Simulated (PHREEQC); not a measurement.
Predominance of Fe at 25 °C: total Fe 0.0003 mol/kgw, in an inert sodium salt; pH is set by adding NaOH or an inert acid, and the ionic strength runs from 0.011 to 0.15 mol/kgw over the map. No CO2 enters from the air. The second axis is pe, inside the stability field of water, with full redox equilibrium. Solids allowed: Goethite, Magnetite. Others were left out.  Each point names the form that holds most of the Fe.

Model: ion-association model, wateq4f.dat, run in PHREEQC.

Question: Which form predominates at each of these points? (1) pH 4, pe 8 (Eh 0.47 V); (2) pH 8, pe 5 (Eh 0.30 V); (3) pH 1, pe 6.5 (Eh 0.38 V); (4) pH 2, pe 5 (Eh 0.30 V); (5) pH 12, pe -8.5 (Eh -0.50 V).

Answer: (1) Goethite (solid); (2) Goethite (solid); (3) Fe+2; (4) Fe+2; (5) Magnetite (solid).

Phases and species missing from the database can't appear, and slow reactions may keep a real system off this map.  Solid Fe(OH)2 and iron metal are not in the database.
